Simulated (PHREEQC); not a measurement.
A solution holds 4.1 mol/kgw KCl, 0.048 mol/kgw MgSO4 and 0.001 mol/kgw H4SiO4, at 5 °C. Closed to the air; pH follows from the charge balance.

Equilibrium calculation in PHREEQC: Pitzer model, pitzer.dat.

Question: Give the saturation index SI = log(IAP/K) of Arcanite (K2SO4), Sylvite (KCl), Carnallite (KMgCl3:6H2O), before anything precipitates. Which could form?

Answer: Arcanite -0.17; Sylvite +0.06; Carnallite -4.92. Supersaturated: Sylvite. (pH 6.25.)

In brines, pH and single-ion activities rest on the MacInnes convention. Constants without temperature data keep their 25 °C values here.
